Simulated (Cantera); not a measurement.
Predominance diagram of Al at 925 K against the partial pressures of O₂ and N₂ (log10, bar). Standard-state values (1 bar) from the NASA 1993 polynomials, evaluated with Cantera. Candidates: Al(s), AlN(s), Al₂O₃(s). Only these pure phases compete in this equilibrium. 

### Question
Which phase is stable at these pairs, and which metal-bearing vapour leads over it? (-35.5, -14.9); (0, -17); (-33.2, -6.4); (-2.4, -8.5); (-42.6, -6.4); (-42.6, -2.1); (-7.1, -10.6)

### Answer
| log p(O₂) | log p(N₂) | phase | chief vapour | log p (bar) |
|---|---|---|---|---|
| -35.5 | -14.9 | Al₂O₃(s) | Al | -24.1 |
| 0 | -17 | Al₂O₃(s) | AlO₂ | -33.4 |
| -33.2 | -6.4 | Al₂O₃(s) | Al | -25.9 |
| -2.4 | -8.5 | Al₂O₃(s) | AlO₂ | -34.0 |
| -42.6 | -6.4 | AlN(s) | Al | -20.9 |
| -42.6 | -2.1 | AlN(s) | Al | -23.0 |
| -7.1 | -10.6 | Al₂O₃(s) | AlO₂ | -35.1 |
